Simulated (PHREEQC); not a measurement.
## Alkaline etch or developer: speciation

Consider water at 55 °C with 0.044 mol/kgw NaOH, 3.7e-05 mol/kgw H4SiO4 and 0.001 mol/kgw K2CO3. Closed to the air; pH follows from the charge balance.

Model: ion-association model, phreeqc.dat, run in PHREEQC.

Task: Give the saturation index SI = log(IAP/K) of SiO2(a) (SiO2), Chalcedony (SiO2), Quartz (SiO2), before anything precipitates. Which could form?

Result: SiO2(a) -4.38; Chalcedony -3.63; Quartz -3.29. All of them are undersaturated. (pH 11.69.)

At this temperature some constants are extrapolated from 25 °C, and those without enthalpy data are left unchanged.

A positive SI says that a solid can form, not how fast.
